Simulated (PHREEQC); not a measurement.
Brackish or sea water (model solution)

Synthetic water in mg/kgw, 25 °C, pH 5.5, pe -1.3:

```csv
constituent,mg/kgw
Na,8750
K,410
Ca,174
Mg,350
Cl,14500
S(6) as SO4,882
Alkalinity as HCO3,127
Br,11.3
Fe(2),10.3
Ba,2.75
Li,65.7
Sr,5.17
N(-3) as NH4,20.1
```

Valence states are taken as typed.

The numbers come from PHREEQC with the ion-association model, wateq4f.dat.

```yaml
ionic_strength: 0.453 mol/kgw
activity_of_water: 0.986
charge_balance_error: 1.2 %
```

| species | molality | activity | log γ |
|---|---|---|---|
| Cl- | 0.409 | 0.266 | -0.187 |
| Na+ | 0.378 | 0.269 | -0.148 |
| Mg+2 | 0.0133 | 0.00394 | -0.529 |
| K+ | 0.0104 | 0.00677 | -0.187 |
| Li+ | 0.00942 | 0.00671 | -0.148 |
| CO2 | 0.00814 | 0.00903 | 0.045 |

This is a speciation only: nothing precipitates in the calculation. Saturation is exceeded, for instance for Barite; the values hold only as long as no solid forms. Species that the database lacks are ignored.
